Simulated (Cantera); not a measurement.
Charge: 1 mol C6H6, 0.024 mol CO2, held at 0.120 bar.

These are equilibrium values from Cantera (NASA tables, ideal gas, pure condensed phases), not measurements of a reactor. Candidate condensed phases: C, C6H6, C7H8, C8H18, H2O; 110 gas species. Equilibrium is a limit: real reactors are often held back by kinetics, nucleation or transport. All values below are at 1175 °C.

Base state: H2 0.984, CO 0.0157, CH4 0.000388, H 2.64e-5 (mole fractions); condensed: C(graphite).

**Question.** What changes in the equilibrium state with this change: CO2 from 0.024 to 0.37 mol?

**Answer.** 
```
species             before     after
----------------  --------  --------
H2                   0.984     0.802
CO                  0.0157     0.198
CH4               0.000388  0.000257
H2O                4.71e-6   4.82e-5
H                  2.64e-5   2.38e-5
C(graphite), mol      5.97      5.63
```

**Question.** What changes in the equilibrium state with this change: C6H6 replaced by acetone?

**Answer.** 
```json
[
 {"species": "H2", "before": "0.984", "after": "0.741"},
 {"species": "CO", "before": "0.0157", "after": "0.259"},
 {"species": "CH4", "before": "0.000388", "after": "0.000220"},
 {"species": "H2O", "before": "4.71e-6", "after": "5.83e-5"},
 {"species": "H", "before": "2.64e-5", "after": "2.29e-5"},
 {"species": "C(graphite), mol", "before": "5.97", "after": "1.98"}
]
```
The feed counts by its element totals alone.
